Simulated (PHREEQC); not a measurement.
Part of a PHREEQC output (ion-association model, wateq4f.dat) (species under 1e-09 mol/kgw left out):

```
Initial solution 1.

-----------------------------Solution composition------------------------------

	Elements           Molality       Moles

	Ca                1.244e-02   1.244e-02
	Cl                2.549e-02   2.549e-02
	Cu(2)             1.851e-05   1.851e-05
	Fe(3)             1.091e-05   1.091e-05
	K                 1.473e-03   1.473e-03
	Mg                6.656e-03   6.656e-03
	Na                3.751e-02   3.751e-02
	Ni                1.917e-03   1.917e-03
	S(6)              2.626e-02   2.626e-02

----------------------------Description of solution----------------------------

                                       pH  =   3.360
                                       pe  =   9.200
                        Activity of water  =   0.998
                 Ionic strength (mol/kgw)  =   9.452e-02
                       Mass of water (kg)  =   1.000e+00
                 Total alkalinity (eq/kg)  =  -9.157e-04
                       Temperature (°C)  =  25.00
                  Electrical balance (eq)  =   3.961e-03
 Percent error, 100*(Cat-|An|)/(Cat+|An|)  =   3.11
                               Iterations  =   8
                                  Total H  = 1.110133e+02
                                  Total O  = 5.561127e+01

----------------------------Distribution of species----------------------------

                                               Log       Log       Log    mole V
   Species          Molality    Activity  Molality  Activity     Gamma  cm³/mol

   H+              5.274e-04   4.365e-04    -3.278    -3.360    -0.082      0.00
   H2O             5.551e+01   9.982e-01     1.744    -0.001     0.000     18.07
Ca            1.244e-02
   Ca+2            8.236e-03   3.270e-03    -2.084    -2.485    -0.401     (0)
   CaSO4           4.189e-03   4.281e-03    -2.378    -2.368     0.009     (0)
   CaHSO4+         1.396e-05   1.095e-05    -4.855    -4.961    -0.105     (0)
Cl            2.549e-02
   Cl-             2.545e-02   1.956e-02    -1.594    -1.709    -0.114     (0)
   NiCl+           3.032e-05   2.378e-05    -4.518    -4.624    -0.105     (0)
   NiCl2           1.652e-06   1.689e-06    -5.782    -5.772     0.009     (0)
   CuCl+           3.283e-07   2.539e-07    -6.484    -6.595    -0.112     (0)
   FeCl+2          1.021e-07   3.912e-08    -6.991    -7.408    -0.417     (0)
   FeCl2+          4.357e-09   3.418e-09    -8.361    -8.466    -0.105     (0)
   CuCl2           2.609e-09   2.666e-09    -8.584    -8.574     0.009     (0)
Cu(2)         1.851e-05
   Cu+2            1.185e-05   4.823e-06    -4.926    -5.317    -0.391     (0)
   CuSO4           6.322e-06   6.461e-06    -5.199    -5.190     0.009     (0)
   CuCl+           3.283e-07   2.539e-07    -6.484    -6.595    -0.112     (0)
   CuCl2           2.609e-09   2.666e-09    -8.584    -8.574     0.009     (0)
Fe(3)         1.091e-05
   FeSO4+          6.058e-06   4.766e-06    -5.218    -5.322    -0.104     (0)
   FeOH+2          2.553e-06   9.780e-07    -5.593    -6.010    -0.417     (0)
   Fe(OH)2+        9.355e-07   7.406e-07    -6.029    -6.130    -0.101     (0)
   Fe(SO4)2-       8.723e-07   6.842e-07    -6.059    -6.165    -0.105     (0)
   Fe+3            3.634e-07   6.624e-08    -6.440    -7.179    -0.739     (0)
   FeCl+2          1.021e-07   3.912e-08    -6.991    -7.408    -0.417     (0)
   FeHSO4+2        1.472e-08   5.571e-09    -7.832    -8.254    -0.422     (0)
   FeCl2+          4.357e-09   3.418e-09    -8.361    -8.466    -0.105     (0)
   Fe2(OH)2+4      1.254e-09   2.575e-11    -8.902   -10.589    -1.688     (0)
K             1.473e-03
   K+              1.410e-03   1.083e-03    -2.851    -2.965    -0.114     (0)
   KSO4-           6.309e-05   4.994e-05    -4.200    -4.302    -0.101     (0)
Mg            6.656e-03
   Mg+2            4.106e-03   1.695e-03    -2.387    -2.771    -0.384     (0)
   MgSO4           2.551e-03   2.607e-03    -2.593    -2.584     0.009     (0)
Na            3.751e-02
   Na+             3.633e-02   2.855e-02    -1.440    -1.544    -0.105     (0)
   NaSO4-          1.186e-03   9.390e-04    -2.926    -3.027    -0.101     (0)
Ni            1.917e-03
   Ni+2            1.279e-03   4.841e-04    -2.893    -3.315    -0.422     (0)
   NiSO4           6.061e-04   6.194e-04    -3.217    -3.208     0.009     (0)
   NiCl+           3.032e-05   2.378e-05    -4.518    -4.624    -0.105     (0)
   NiCl2           1.652e-06   1.689e-06    -5.782    -5.772     0.009     (0)
   Ni(SO4)2-2      5.766e-07   2.183e-07    -6.239    -6.661    -0.422     (0)
S(6)          2.626e-02
   SO4-2           1.728e-02   6.562e-03    -1.762    -2.183    -0.421     (0)
   CaSO4           4.189e-03   4.281e-03    -2.378    -2.368     0.009     (0)
   MgSO4           2.551e-03   2.607e-03    -2.593    -2.584     0.009     (0)
   NaSO4-          1.186e-03   9.390e-04    -2.926    -3.027    -0.101     (0)
   NiSO4           6.061e-04   6.194e-04    -3.217    -3.208     0.009     (0)
   HSO4-           3.570e-04   2.785e-04    -3.447    -3.555    -0.108     (0)
   KSO4-           6.309e-05   4.994e-05    -4.200    -4.302    -0.101     (0)
   CaHSO4+         1.396e-05   1.095e-05    -4.855    -4.961    -0.105     (0)
   CuSO4           6.322e-06   6.461e-06    -5.199    -5.190     0.009     (0)
   FeSO4+          6.058e-06   4.766e-06    -5.218    -5.322    -0.104     (0)
   Fe(SO4)2-       8.723e-07   6.842e-07    -6.059    -6.165    -0.105     (0)
   Ni(SO4)2-2      5.766e-07   2.183e-07    -6.239    -6.661    -0.422     (0)
   FeHSO4+2        1.472e-08   5.571e-09    -7.832    -8.254    -0.422     (0)

------------------------------Saturation indices-------------------------------

  Phase               SI** log IAP   log K(298 K,   1 atm)

  Antlerite       -12.99     -4.70    8.29  Cu3(OH)4SO4
  Atacamite        -9.60     -2.26    7.34  Cu2(OH)3Cl
  Brochantite     -18.63     -3.29   15.34  Cu4(OH)6SO4
  Brucite         -12.89      3.95   16.84  Mg(OH)2
  Bunsenite        -9.05      3.40   12.45  NiO
  Chalcanthite     -4.86     -7.50   -2.64  CuSO4:5H2O
  Cu(OH)2          -7.24      1.40    8.64  Cu(OH)2
  CuOCuSO4        -17.63     -6.10   11.53  CuO:CuSO4
  CuSO4           -10.51     -7.50    3.01  CuSO4
  Epsomite         -2.82     -4.96   -2.14  MgSO4:7H2O
  Fe(OH)2.7Cl.3     4.42      1.38   -3.04  Fe(OH)2.7Cl0.3
  Fe(OH)3(a)       -1.99      2.90    4.89  Fe(OH)3
  Goethite          3.90      2.90   -1.00  FeOOH
  Gypsum           -0.09     -4.67   -4.58  CaSO4:2H2O
  H2(g)           -25.12    -28.27   -3.15  H2
  H2O(g)           -1.51     -0.00    1.51  H2O
  Halite           -4.84     -3.25    1.58  NaCl
  Hematite          9.81      5.80   -4.01  Fe2O3
  Jarosite(ss)      1.08     -8.75   -9.83  (K0.77Na0.03H0.2)Fe3(SO4)2(OH)6
  Jarosite-K        0.50     -8.71   -9.21  KFe3(SO4)2(OH)6
  Jarosite-Na      -2.01     -7.29   -5.28  NaFe3(SO4)2(OH)6
  JarositeH        -3.72     -9.11   -5.39  (H3O)Fe3(SO4)2(OH)6
  Langite         -20.09     -3.30   16.79  Cu4(OH)6SO4:H2O
  Maghemite        -0.59      5.80    6.39  Fe2O3
  Melanothallite  -12.46     -8.73    3.73  CuCl2
  Mirabilite       -4.17     -5.28   -1.11  Na2SO4:10H2O
  Morenosite       -3.14     -5.50   -2.36  NiSO4:7H2O
  Ni(OH)2          -7.40      3.40   10.80  Ni(OH)2
  Ni4(OH)6SO4     -27.29      4.71   32.00  Ni4(OH)6SO4
  O2(g)           -32.95    -35.84   -2.89  O2
  Portlandite     -18.57      4.23   22.80  Ca(OH)2
  Retgersite       -3.46     -5.50   -2.04  NiSO4:6H2O
  Tenorite         -6.22      1.40    7.62  CuO
  Thenardite       -5.09     -5.27   -0.18  Na2SO4

**For a gas, SI = log10(fugacity). Fugacity = pressure * phi / 1 atm.
  For ideal gases, phi = 1.
```

Task: What share of the Mg does its main species hold, and what mean charge does dissolved Mg carry?

Result: Mg+2 holds 62 % of the Mg; over all its species the charge per Mg is 1.23.

No solid was allowed to form. Saturation is exceeded, for instance for Jarosite-K, Hematite (slow to form); the values hold only as long as no solid forms. Rows of some solids may be left out of the saturation table.
